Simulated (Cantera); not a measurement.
A Cantera script and what it prints.

```python
import numpy as np
import cantera as ct

gas_names = """
    C CF CF2 CF3 CF4 CH CHF3 CH2 CH2F2 CH3 CH3F CH4 C2 C2F2 C2F4 C2H C2HF C2H2,acetylene C2H2,vinylidene
    C2H3,vinyl C2H4 C2H5 C2H6 C3 C3H3,propargyl C3H4,allene C3H4,propyne C3H4,cyclo- C3H5,allyl
    C3H6,propylene C3H6,cyclo- C3H7,n-propyl C3H7,i-propyl C3H8 C4 C4H2 C4H4,1,3-cyclo- C4H6,butadiene
    C4H6,2-butyne C4H6,cyclo- C4H8,1-butene C4H8,cis2-buten C4H8,tr2-butene C4H8,isobutene C4H8,cyclo-
    C4H9,n-butyl C4H9,i-butyl C4H9,s-butyl C4H9,t-butyl C4H10,isobutane C4H10,n-butane C5 C5H6,1,3cyclo-
    C5H8,cyclo- C5H10,1-pentene C5H10,cyclo- C5H11,pentyl C5H11,t-pentyl C5H12,n-pentane C5H12,i-pentane
    CH3C(CH3)2CH3 C6H2 C6H5,phenyl C6H6 C6H10,cyclo- C6H12,1-hexene C6H12,cyclo- C6H13,n-hexyl
    C7H7,benzyl C7H8 C7H14,1-heptene C7H15,n-heptyl C7H16,n-heptane C8H8,styrene C8H10,ethylbenz
    C8H16,1-octene C8H17,n-octyl C8H18,isooctane C8H18,n-octane C9H19,n-nonyl C10H8,naphthale
    C10H21,n-decyl C12H9,o-bipheny C12H10,bipheny F F2 H HF H2 H2F2 H3F3 H4F4 H5F5 H6F6 H7F7
""".split()
cond_names = """
    C(gr) C6H6(L) C7H8(L) C8H18(L),n-octa
""".split()


def load(file, names, dense=False):
    # The tables refer to 1 bar. Condensed volumes are neglected.
    table = {s.name: s for s in ct.Species.list_from_file(file)}
    out = []
    for n in names:
        d = dict(table[n].input_data)
        d["thermo"] = dict(d["thermo"], **{"reference-pressure": 1e5})
        if dense:
            d["equation-of-state"] = {"model": "constant-volume", "density": "1e6 g/cm^3"}
        out.append(ct.Species.from_dict(d))
    return out


gas = ct.Solution(thermo="ideal-gas", species=load("nasa_gas.yaml", gas_names))
cond = {s.name: ct.Solution(thermo="fixed-stoichiometry", species=[s], name=s.name)
        for s in load("nasa_condensed.yaml", cond_names, dense=True)}
atoms = {
    'C2F6': {'C': 2, 'F': 6},
    'H2': {'H': 2},
}
top_T = {'C(gr)': 4500}  # K; cautious upper limits of use, not melting points


def equilibrate(T, P, feed):
    n = {}
    for name, mol in feed.items():
        for a, k in atoms[name].items():
            n[a] = n.get(a, 0.0) + k * mol
    gas.TPX = T, P, n
    mass = sum(n.values()) * gas.mean_molecular_weight
    gas.equilibrate("TP")
    valid = [c for c in cond.values() if c.min_temp <= T <= top_T.get(c.name, c.max_temp)]
    mix = ct.Mixture([(gas, mass / gas.mean_molecular_weight)] + [(c, 0.0) for c in valid])
    mix.T, mix.P = T, P
    mix.equilibrate("TP", solver="vcs", rtol=1e-11, max_steps=5000)
    return mix


results = []
T = 3000  # K
P = 3.5  # Pa
for m in [0.49, 1.3, 2.1, 2.9, 3.7, 4.5, 5.3, 6.2, 7, 7.8, 8.6, 9.4]:
    feed = {'C2F6': 1, 'H2': m}  # mol
    mix = equilibrate(T, P, feed)
    results.append((T, P, feed, dict(zip(mix.species_names, mix.species_moles))))

top = {s: max(r[3][s] / sum(r[3][g] for g in gas_names) for r in results) for s in gas_names}
cols = sorted((s for s in top if top[s] > 1e-05), key=lambda s: -top[s])[:8]
seen = [c for c in cond_names if any(r[3].get(c, 0) > 1e-12 for r in results)]
print("log10 of partial pressures in bar; condensed amounts in mol")
print(f"{'n(H2)':>10s}" + "".join(f"{s[:9]:>10s}" for s in cols + seen))
for T, P, feed, n in results:
    ng = sum(n[g] for g in gas_names)
    print(f"{feed['H2']:10.4g}" + "".join(f"{np.log10(max(n[s] / ng * P / 1e5, 1e-99)):10.3f}" for s in cols)
          + "".join(f"{n.get(c, 0):10.4g}" for c in seen))
```

Result:

```
log10 of partial pressures in bar; condensed amounts in mol
     n(H2)         H         F         C        HF        C3        C2        CF        H2
      0.49    -5.454    -4.620    -5.239    -6.263    -6.338    -6.387    -6.501    -9.306
       1.3    -5.092    -4.703    -5.288    -5.983    -6.484    -6.484    -6.632    -8.580
       2.1    -4.938    -4.773    -5.332    -5.900    -6.617    -6.573    -6.747    -8.273
       2.9    -4.847    -4.835    -5.373    -5.870    -6.739    -6.654    -6.849    -8.091
       3.7    -4.786    -4.889    -5.410    -5.863    -6.851    -6.729    -6.941    -7.969
       4.5    -4.742    -4.937    -5.445    -5.867    -6.956    -6.799    -7.024    -7.880
       5.3    -4.708    -4.981    -5.478    -5.878    -7.053    -6.864    -7.100    -7.813
       6.2    -4.679    -5.026    -5.512    -5.893    -7.155    -6.932    -7.179    -7.755
         7    -4.658    -5.062    -5.540    -5.908    -7.240    -6.989    -7.243    -7.713
       7.8    -4.641    -5.095    -5.567    -5.925    -7.320    -7.042    -7.304    -7.679
       8.6    -4.626    -5.127    -5.592    -5.941    -7.396    -7.092    -7.360    -7.650
       9.4    -4.614    -5.156    -5.616    -5.958    -7.468    -7.140    -7.413    -7.625
```

Method: chemical equilibrium by Gibbs-energy minimisation in Cantera with the NASA 1993 tables (ideal gas, pure condensed phases). The feed counts by its element totals alone.
